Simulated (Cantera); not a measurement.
Cantera with NASA thermochemical tables; ideal gases at 1 bar, condensed phases pure. Values are per mole of reaction as written; species without (g) are pure solids or liquids, kept so even where they would boil at 1 bar.

**Question.** Between 525 and 1875 K, where is each reaction favourable under standard conditions?
- H2O(g) + Li2O ⇌ 2 LiOH

**Answer.** 
- H2O(g) + Li2O ⇌ 2 LiOH: ΔG° is -57 kJ at 525 K and 18 kJ at 1875 K; it changes sign between 1275 and 1425 K. ΔH° is -94 kJ and ΔS° -60 J/K at 1875 K.
